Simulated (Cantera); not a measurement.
A freely propagating, adiabatic, planar premixed flame of 5.91 % C2H4, 18.4 % O2, 75.7 % N2, unburnt at 700 K and 100.0 Torr; mixture-averaged transport, grid criteria slope 0.08 and curve 0.16, no radiation.

Detailed kinetics in Cantera: GRI-Mech 3.0 (53 species, 325 reactions). GRI-Mech 3.0 was tuned for natural gas; its chemistry of ethylene as a main component is partial and can be far from experiment. Burning velocities carry a grid error of a few per cent, more on coarse grids.

Problem. Predict: laminar burning velocity; thermal thickness; peak x(CH4); peak x(HO2).

Solution. 
```json
{
  "laminar_burning_velocity": "370 cm/s",
  "thermal_thickness": "1.78 mm",
  "peak x(CH4)": "0.000566",
  "peak x(HO2)": "0.000654"
}
```
